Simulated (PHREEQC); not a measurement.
Dissolve 61 mmol/kgw NaHS, 0.16 mmol/kgw NaOH and 0.037 mmol/kgw MnCl2 at 25 °C. It is in equilibrium with CO2 at log p = 0 (atm). Otherwise closed; pH follows from the charge balance.

Equilibrium calculation in PHREEQC: ion-association model, wateq4f.dat.

| quantity | before | after |
|---|---|---|
| pH | 6.38 | 6.82 |
| ionic strength (mol/kgw) | 0.0602 | 0.165 |
| HCO3- (mol/kgw) | 0.0443 | 0.132 |
| CO2 (mol/kgw) | 0.0336 | 0.0328 |
| NaHCO3 (mol/kgw) | 0.000984 | 0.00672 |
| MnHCO3+ (mol/kgw) | 2.27e-5 | 2.56e-5 |
| SI of Rhodochrosite (MnCO3) | +0.50 | +0.96 |
| SI of Nahcolite (NaHCO3) | -2.20 | -1.36 |

Q: What was changed between the two runs?
(A) NaHS from 0.061 to 0.0122 mol/kgw
(B) diluted 5-fold with water
(C) NaHS replaced by NaAsO2 at the same molality
(D) 0.11 mol/kgw NaHCO3 added
(E) NaOH from 0.00016 to 3.2e-05 mol/kgw

A: D, 0.11 mol/kgw NaHCO3 added

No solid was allowed to form. Some of these states are supersaturated (in Rhodochrosite, for instance).
